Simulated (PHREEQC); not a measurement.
Predominance of Cu at 25 °C: total Cu 0.0009 mol/kgw, in an inert sodium salt; pH is set by adding NaOH or an inert acid, and the ionic strength runs from 0.0045 to 0.54 mol/kgw over the map. No CO2 enters from the air. The second axis is log10 of total C(4) in mol/kgw; Cu is present as Cu(2), under 0.21 atm of O2. The run lets Tenorite, Malachite precipitate or redissolve, and no other solid.  Each point names the form that holds most of the Cu.

Equilibrium calculation in PHREEQC: ion-association model, wateq4f.dat.

```
log total C(4) | pH from 1 to 13 in steps of 0.75
    -1 | 2 2 2 2 2 2 3 3 3 3 3 1 1 1 1 1 1
  -1.5 | 2 2 2 2 2 2 3 3 3 3 1 1 1 1 1 1 1
    -2 | 2 2 2 2 2 2 3 3 3 3 1 1 1 1 1 1 1
  -2.5 | 2 2 2 2 2 2 3 3 3 1 1 1 1 1 1 1 1
    -3 | 2 2 2 2 2 2 3 3 1 1 1 1 1 1 1 1 1
  -3.5 | 2 2 2 2 2 2 2 1 1 1 1 1 1 1 1 1 1
    -4 | 2 2 2 2 2 2 2 1 1 1 1 1 1 1 1 1 1
  -4.5 | 2 2 2 2 2 2 2 1 1 1 1 1 1 1 1 1 1
    -5 | 2 2 2 2 2 2 2 1 1 1 1 1 1 1 1 1 1
  -5.5 | 2 2 2 2 2 2 2 1 1 1 1 1 1 1 1 1 1
    -6 | 2 2 2 2 2 2 2 1 1 1 1 1 1 1 1 1 1
  -6.5 | 2 2 2 2 2 2 2 1 1 1 1 1 1 1 1 1 1
    -7 | 2 2 2 2 2 2 2 1 1 1 1 1 1 1 1 1 1
```

Key: 1 = Tenorite (solid), 2 = Cu+2, 3 = Malachite (solid).

Phases and species missing from the database can't appear, and slow reactions may keep a real system off this map.
